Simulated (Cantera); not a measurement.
Input: 1 mol CH3SiCl3, a varied amount of C2H4, 630 mol H2, equilibrated at 0.00120 bar.

Cantera equilibrium calculation (NASA polynomials, part measured and part estimated; ideal gas, pure solids and liquids). Candidate condensed phases: C, C6H6, C7H8, C8H18, Si, SiC; 109 gas species. The feed counts by its element totals alone. The tables' values for SiCl3 are old estimates. Equilibrium is a limit: real reactors are often held back by kinetics, nucleation or transport.

Task: What condenses at these points (T in K, n(C2H4) in mol): (2200, 0.35); (2125, 0.68); (2350, 0.091); (1975, 0.047); (1900, 0.024); (2050, 0.68); (2350, 0.047)?

Result: 
```csv
T (K),n(C2H4) in mol,condensed phases,Si condensed (%)
2200,0.35,gas only,0.0
2125,0.68,C,0.0
2350,0.091,gas only,0.0
1975,0.047,C + SiC,2.4
1900,0.024,SiC,67.9
2050,0.68,C,0.0
2350,0.047,gas only,0.0
```
